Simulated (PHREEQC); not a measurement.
PHREEQC input (ion-association model, wateq4f.dat):

```
SOLUTION 1
  temp 25
  units mol/kgw
  pH 7 charge
  S(6) 0.21188
  Zn 0.0014
  Mg 0.00048
  F 0.00084
  Na 0.42084
END
```

Output (species under 1e-12 mol/kgw left out):

```
Initial solution 1.

-----------------------------Solution composition------------------------------

	Elements           Molality       Moles

	F                 8.400e-04   8.400e-04
	Mg                4.800e-04   4.800e-04
	Na                4.208e-01   4.208e-01
	S(6)              2.119e-01   2.119e-01
	Zn                1.400e-03   1.400e-03

----------------------------Description of solution----------------------------

                                       pH  =   6.815      Charge balance
                                       pe  =   4.000
                        Activity of water  =   0.990
                 Ionic strength (mol/kgw)  =   5.175e-01
                       Mass of water (kg)  =   1.000e+00
                 Total alkalinity (eq/kg)  =  -8.199e-17
                       Temperature (°C)  =  25.00
                  Electrical balance (eq)  =   1.651e-16
 Percent error, 100*(Cat-|An|)/(Cat+|An|)  =   0.00
                               Iterations  =   7
                                  Total H  = 1.110124e+02
                                  Total O  = 5.635374e+01

----------------------------Distribution of species----------------------------

                                               Log       Log       Log    mole V
   Species          Molality    Activity  Molality  Activity     Gamma  cm³/mol

   H+              2.005e-07   1.530e-07    -6.698    -6.815    -0.117      0.00
   OH-             1.029e-07   6.478e-08    -6.988    -7.189    -0.201     (0)
   H2O             5.551e+01   9.902e-01     1.744    -0.004     0.000     18.07
F             8.400e-04
   F-              7.728e-04   4.867e-04    -3.112    -3.313    -0.201     (0)
   NaF             6.394e-05   7.203e-05    -4.194    -4.142     0.052     (0)
   MgF+            2.349e-06   1.560e-06    -5.629    -5.807    -0.178     (0)
   ZnF+            7.836e-07   5.753e-07    -6.106    -6.240    -0.134     (0)
   HF              9.915e-08   1.117e-07    -7.004    -6.952     0.052     (0)
   HF2-            3.312e-10   2.086e-10    -9.480    -9.681    -0.201     (0)
Mg            4.800e-04
   MgSO4           3.115e-04   3.509e-04    -3.507    -3.455     0.052     (0)
   Mg+2            1.662e-04   4.851e-05    -3.779    -4.314    -0.535     (0)
   MgF+            2.349e-06   1.560e-06    -5.629    -5.807    -0.178     (0)
   MgOH+           1.590e-09   1.140e-09    -8.799    -8.943    -0.145     (0)
Na            4.208e-01
   Na+             3.631e-01   2.572e-01    -0.440    -0.590    -0.150     (0)
   NaSO4-          5.765e-02   3.978e-02    -1.239    -1.400    -0.161     (0)
   NaF             6.394e-05   7.203e-05    -4.194    -4.142     0.052     (0)
S(6)          2.119e-01
   SO4-2           1.523e-01   3.086e-02    -0.817    -1.511    -0.693     (0)
   NaSO4-          5.765e-02   3.978e-02    -1.239    -1.400    -0.161     (0)
   ZnSO4           5.373e-04   6.053e-04    -3.270    -3.218     0.052     (0)
   Zn(SO4)2-2      5.226e-04   1.518e-04    -3.282    -3.819    -0.537     (0)
   MgSO4           3.115e-04   3.509e-04    -3.507    -3.455     0.052     (0)
   HSO4-           6.914e-07   4.591e-07    -6.160    -6.338    -0.178     (0)
Zn            1.400e-03
   ZnSO4           5.373e-04   6.053e-04    -3.270    -3.218     0.052     (0)
   Zn(SO4)2-2      5.226e-04   1.518e-04    -3.282    -3.819    -0.537     (0)
   Zn+2            3.385e-04   8.367e-05    -3.470    -4.077    -0.607     (0)
   ZnOH+           8.086e-07   5.937e-07    -6.092    -6.226    -0.134     (0)
   ZnF+            7.836e-07   5.753e-07    -6.106    -6.240    -0.134     (0)
   Zn(OH)2         3.915e-08   4.411e-08    -7.407    -7.356     0.052     (0)
   Zn(OH)3-        1.229e-12   9.025e-13   -11.910   -12.045    -0.134     (0)

------------------------------Saturation indices-------------------------------

  Phase               SI** log IAP   log K(298 K,   1 atm)

  Bianchite        -3.85     -5.61   -1.76  ZnSO4:6H2O
  Brucite          -7.53      9.31   16.84  Mg(OH)2
  Epsomite         -3.71     -5.85   -2.14  MgSO4:7H2O
  Goslarite        -3.66     -5.62   -1.96  ZnSO4:7H2O
  H2(g)           -21.63    -24.78   -3.15  H2
  H2O(g)           -1.51     -0.00    1.51  H2O
  Mirabilite       -1.62     -2.73   -1.11  Na2SO4:10H2O
  O2(g)           -39.94    -42.83   -2.89  O2
  Thenardite       -2.51     -2.69   -0.18  Na2SO4
  Zincite(c)       -1.59      9.55   11.14  ZnO
  Zincosite        -8.60     -5.59    3.01  ZnSO4
  Zn(OH)2-a        -2.91      9.54   12.45  Zn(OH)2
  Zn(OH)2-b        -2.21      9.54   11.75  Zn(OH)2
  Zn(OH)2-c        -2.66      9.54   12.20  Zn(OH)2
  Zn(OH)2-e        -1.96      9.54   11.50  Zn(OH)2
  Zn(OH)2-g        -2.17      9.54   11.71  Zn(OH)2
  Zn2(OH)2SO4      -3.54      3.96    7.50  Zn2(OH)2SO4
  Zn3O(SO4)2      -20.65     -1.63   19.02  ZnO:2ZnSO4
  Zn4(OH)6SO4      -5.35     23.05   28.40  Zn4(OH)6SO4
  ZnF2             -9.18    -10.70   -1.52  ZnF2
  ZnMetal         -37.83    -12.08   25.76  Zn
  ZnO(a)           -1.76      9.55   11.31  ZnO
  ZnSO4:H2O        -5.02     -5.59   -0.57  ZnSO4:H2O

**For a gas, SI = log10(fugacity). Fugacity = pressure * phi / 1 atm.
  For ideal gases, phi = 1.
```

This is a speciation only: nothing precipitates in the calculation. Rows of some solids may be left out of the saturation table. The pe isn't typed and stays at its default of 4, so the indices of metals, sulfur and redox gases mean little.
